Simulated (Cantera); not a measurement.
What does this Cantera script print?

```python
import numpy as np
import cantera as ct

gas_names = [...]  # 151 gases of nasa_gas.yaml made of C, H, N, O, Si
cond_names = """
    C(gr) C6H6(L) C7H8(L) C8H18(L),n-octa H2O(s) H2O(L) Si(cr) Si(L) SiC(b) SiO2(Lqz) SiO2(hqz) SiO2(L)
    Si2N2O(s) Si3N4(a)
""".split()


# ... load() reads the species with a 1 bar reference pressure and builds the phases ...
atoms = {
    'Si': {'Si': 1},
    'NH3': {'N': 1, 'H': 3},
    'CO': {'C': 1, 'O': 1},
}
top_T = {'C(gr)': 4500, 'SiC(b)': 3050, 'Si2N2O(s)': 2100, 'Si3N4(a)': 2400}  # K; cautious upper limits of use, not melting points


# ... equilibrate(T, P, feed) seeds the gas with the atoms and calls Mixture.equilibrate('TP', solver="vcs", rtol=1e-11, max_steps=5000) ...
results = []
feed = {'Si': 1, 'NH3': 1.3, 'CO': 0.81}  # mol
P = 12  # Pa
for T in [1175, 1250, 1325, 1400, 1475, 1550, 1625, 1700, 1775, 1850, 1925, 2000]:
    mix = equilibrate(T, P, feed)
    results.append((T, P, feed, dict(zip(mix.species_names, mix.species_moles))))

top = {s: max(r[3][s] / sum(r[3][g] for g in gas_names) for r in results) for s in gas_names}
cols = sorted((s for s in top if top[s] > 0.0001), key=lambda s: -top[s])[:7]
seen = [c for c in cond_names if any(r[3].get(c, 0) > 1e-12 for r in results)]
print("log10 of partial pressures in bar; condensed amounts in mol")
print(f"{'T/K':>10s}" + "".join(f"{s[:9]:>10s}" for s in cols + seen))
for T, P, feed, n in results:
    ng = sum(n[g] for g in gas_names)
    print(f"{T:10.4g}" + "".join(f"{np.log10(max(n[s] / ng * P / 1e5, 1e-99)):10.3f}" for s in cols)
          + "".join(f"{n.get(c, 0):10.4g}" for c in seen))
```

It prints:

```
log10 of partial pressures in bar; condensed amounts in mol
       T/K        H2        N2        CO       SiO        Si         H      Si2C     C(gr)    SiC(b) Si2N2O(s)
      1175    -4.013    -5.127    -4.811    -9.334   -16.168    -8.918   -21.480       0.5         0       0.5
      1250    -4.013    -5.127    -4.812    -8.218   -13.878    -8.322   -17.883       0.5         0    0.4999
      1325    -4.069    -4.857    -4.682    -7.151   -12.199    -7.821   -15.699         0    0.3338    0.3323
      1400    -4.074    -4.844    -4.692    -6.047   -10.630    -7.350   -13.815         0    0.3402    0.3195
      1475    -4.106    -4.755    -4.777    -5.135    -9.223    -6.940   -12.127         0     0.394    0.2118
      1550    -4.165    -4.641    -4.963    -4.755    -8.120    -6.584   -10.773         0    0.4999         0
      1625    -4.167    -4.642    -4.963    -4.756    -7.377    -6.235    -9.802         0    0.4993         0
      1700    -4.170    -4.644    -4.961    -4.760    -6.703    -5.917    -8.922         0    0.4969         0
      1775    -4.179    -4.648    -4.953    -4.772    -6.093    -5.628    -8.126         0    0.4876         0
      1850    -4.197    -4.659    -4.925    -4.811    -5.558    -5.367    -7.420         0    0.4562         0
      1925    -4.234    -4.685    -4.861    -4.921    -5.121    -5.136    -6.826         0    0.3712         0
      2000    -4.298    -4.728    -4.773    -5.189    -4.815    -4.938    -6.377         0    0.2063         0
```

Cantera equilibrium calculation (NASA polynomials, part measured and part estimated; ideal gas, pure solids and liquids). Mutual solubility and eutectic melting of coexisting phases are not modelled. The tables' values for SiN are old estimates; treat these amounts as uncertain. Gases not in the tables: Si2H6 and higher silanes.
